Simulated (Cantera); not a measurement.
A perfectly stirred reactor is fed with C2H4 : O2 : N2 = 1 : 1.76 : 6.64 (molar parts), at 1.00 bar; it is adiabatic with a 750 K inlet, and is followed from long to short residence time, starting on the burning branch (τ in s: 0.24, 0.06, 0.015, 0.0038, 0.00096, 0.00024, 6.1e-05, 1.5e-05, 3.9e-06).

Computed with Cantera and GRI-Mech 3.0 (53 species, 325 reactions). GRI-Mech 3.0 was tuned for natural gas; its chemistry of ethylene as a main component is partial and can be far from experiment.

What does this change do: 0.76 parts CO2 added?


```csv
quantity,before,after
"blow-out, bracketed by the residence times tried","burning at 61.0 µs, out at 15.0 µs","burning at 61.0 µs, out at 15.0 µs"
x(C2H4) at τ = 0.240 s,4.90e-7,1.14e-6
x(O2) at τ = 0.240 s,3.12e-5,3.99e-5
x(HCN) at τ = 0.240 s,2.70e-6,2.83e-6
x(NO) at τ = 0.240 s,0.000261,0.000208
x(H) at τ = 0.240 s,0.00454,0.00214
x(C2H4) at τ = 0.960 ms,6.06e-5,9.23e-5
x(O2) at τ = 0.960 ms,0.000945,0.00146
x(HCN) at τ = 0.960 ms,0.000192,9.56e-5
x(NO) at τ = 0.960 ms,0.000458,0.000315
x(H) at τ = 0.960 ms,0.0106,0.00786
```
